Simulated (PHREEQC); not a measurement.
**Copper plating or etch bath: an equilibrium model**

Solution (25 °C): 0.21 mol/kgw CuCl2, 0.00036 mol/kgw H2SO4 and 0.069 mol/kgw FeCl3. It is in equilibrium with CO2 at log p = -3.4 (atm). Otherwise closed; pH follows from the charge balance.

Computed with PHREEQC (ion-association model, wateq4f.dat).

**Question.** Give the saturation index SI = log(IAP/K) of Fe(OH)3(a) (Fe(OH)3), Cu(OH)2 (Cu(OH)2), Goethite (FeOOH), Atacamite (Cu2(OH)3Cl), Tenorite (CuO), before anything precipitates. Which could form?

**Answer.** Fe(OH)3(a) -1.43; Cu(OH)2 -5.70; Goethite +4.47; Atacamite -4.16; Tenorite -4.68. Supersaturated: Goethite. (pH 2.20.)

Ionic strength above about 0.7 mol/kgw puts this run outside the model's range.

A positive SI says that a solid can form, not how fast.
